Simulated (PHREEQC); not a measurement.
Part of a PHREEQC output (ion-association model, wateq4f.dat) (species under 1e-09 mol/kgw left out):

```
Initial solution 1.

-----------------------------Solution composition------------------------------

	Elements           Molality       Moles

	C(4)              5.300e-04   5.300e-04
	K                 1.280e-02   1.280e-02
	Na                2.706e-02   2.706e-02
	Si                6.400e-03   6.400e-03

----------------------------Description of solution----------------------------

                                       pH  =  11.440      Charge balance
                                       pe  =   4.000
                        Activity of water  =   0.999
                 Ionic strength (mol/kgw)  =   4.091e-02
                       Mass of water (kg)  =   1.000e+00
                 Total alkalinity (eq/kg)  =   3.986e-02
                       Total CO2 (mol/kg)  =   5.300e-04
                       Temperature (°C)  =  60.00
                  Electrical balance (eq)  =  -1.199e-12
 Percent error, 100*(Cat-|An|)/(Cat+|An|)  =  -0.00
                               Iterations  =   9
                                  Total H  = 1.110620e+02
                                  Total O  = 5.556477e+01

----------------------------Distribution of species----------------------------

                                               Log       Log       Log    mole V
   Species          Molality    Activity  Molality  Activity     Gamma  cm³/mol

   OH-             3.136e-02   2.553e-02    -1.504    -1.593    -0.089     (0)
   H2O             5.551e+01   9.987e-01     1.744    -0.001     0.000     18.32
C(4)          5.300e-04
   NaCO3-          2.787e-04   2.314e-04    -3.555    -3.636    -0.081     (0)
   CO3-2           2.442e-04   1.159e-04    -3.612    -3.936    -0.323     (0)
   HCO3-           7.061e-06   5.861e-06    -5.151    -5.232    -0.081     (0)
   NaHCO3          7.209e-08   7.277e-08    -7.142    -7.138     0.004     (0)
K             1.280e-02
   K+              1.280e-02   1.044e-02    -1.893    -1.981    -0.089     (0)
Na            2.706e-02
   Na+             2.678e-02   2.208e-02    -1.572    -1.656    -0.084     (0)
   NaCO3-          2.787e-04   2.314e-04    -3.555    -3.636    -0.081     (0)
   NaHCO3          7.209e-08   7.277e-08    -7.142    -7.138     0.004     (0)
Si            6.400e-03
   H3SiO4-         5.273e-03   4.317e-03    -2.278    -2.365    -0.087     (0)
   H2SiO4-2        1.087e-03   5.163e-04    -2.964    -3.287    -0.323     (0)
   H4SiO4          3.943e-05   3.980e-05    -4.404    -4.400     0.004     (0)

------------------------------Saturation indices-------------------------------

  Phase               SI** log IAP   log K(333 K,   1 atm)

  Chalcedony       -1.21     -4.40   -3.19  SiO2
  CO2(g)           -8.60    -10.38   -1.78  CO2
  Cristobalite     -1.24     -4.40   -3.16  SiO2
  H2(g)           -30.88    -34.17   -3.29  H2
  H2O(g)           -0.70     -0.00    0.70  H2O
  Nahcolite        -6.63     -6.89   -0.26  NaHCO3
  Natron           -7.16     -7.25   -0.10  Na2CO3:10H2O
  O2(g)           -10.88    -13.94   -3.06  O2
  Quartz           -0.88     -4.40   -3.52  SiO2
  Silicagel        -1.72     -4.40   -2.68  SiO2
  SiO2(a)          -1.94     -4.40   -2.45  SiO2
  Thermonatrite    -7.16     -7.25   -0.09  Na2CO3:H2O
  Trona           -11.96    -14.14   -2.18  NaHCO3:Na2CO3:2H2O

**For a gas, SI = log10(fugacity). Fugacity = pressure * phi / 1 atm.
  For ideal gases, phi = 1.
```

Question: What share of the Na does its main species hold, and what mean charge does dissolved Na carry?

Answer: Na+ holds 99 % of the Na; over all its species the charge per Na is 0.98.

This is a speciation only: nothing precipitates in the calculation. Species that the database lacks are ignored. Constants without temperature data keep their 25 °C values here. Rows of some solids may be left out of the saturation table. The pe isn't typed and stays at its default of 4, so the indices of metals, sulfur and redox gases mean little. Solids whose constants lack an enthalpy keep their 25 °C log K in the table.
